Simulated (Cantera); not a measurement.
**CF4 + Si + CH4 (fluorocarbon and chlorocarbon gases)**

Feed: 1 mol CF4, a varied amount of Si, 0.97 mol CH4, equilibrated at 1.33 mbar.

Method: chemical equilibrium by Gibbs-energy minimisation in Cantera with the NASA 1993 tables (ideal gas, pure condensed phases). Candidate condensed phases: C, C6H6, C7H8, C8H18, Si, SiC; 113 gas species. The tables' values for SiF2, SiF3 are old estimates. Kinetics and transport are ignored.

Q: Map the stable condensed phases over T = 1025, 1225, 1425, 1625, 1825, 2025, 2225, 2425, 2625, 2825 °C and n(Si) in mol = 0.088, 0.12, 0.16, 0.22, 0.3, 0.4, 0.55, 0.74, 1, 1.4, 1.9.

A: 
```
T in °C \ n(Si) in mol
         0.088  0.12  0.16  0.22   0.3   0.4  0.55  0.74     1   1.4   1.9
   2825      A     A     A     A     A     A     A     A     A     A     A
   2625      B     B     B     B     B     B     B     B     B     A     A
   2425      B     B     B     B     B     B     B     B     B     B     B
   2225      B     B     B     B     B     B     B     B     B     B     B
   2025      B     B     B     B     B     B     B     B     B     B     B
   1825      B     B     B     B     B     B     B     B     B     B     C
   1625      B     B     B     B     B     B     B     B     B     C     C
   1425      B     B     B     B     B     B     B     B     B     C     C
   1225      B     B     B     B     B     B     B     B     B     C     C
   1025      B     B     B     B     B     B     B     B     B     C     C
```
A: gas only; B: C; C: C + SiC.
